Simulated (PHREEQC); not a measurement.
Dissolve 0.0025 mol CuCl2 and 0.008 mol Na2SO4 per kg of water at 25 °C. Closed to the air; pH follows from the charge balance.

Equilibrium calculation in PHREEQC: ion-association model, wateq4f.dat.

**Question.** Give the saturation index SI = log(IAP/K) of Cu(OH)2 (Cu(OH)2), Tenorite (CuO), Chalcanthite (CuSO4:5H2O), Mirabilite (Na2SO4:10H2O), Antlerite (Cu3(OH)4SO4), before anything precipitates. Which could form?

**Answer.** Cu(OH)2 -1.13; Tenorite -0.11; Chalcanthite -2.80; Mirabilite -5.06; Antlerite +1.29. Supersaturated: Antlerite. (pH 5.26.)
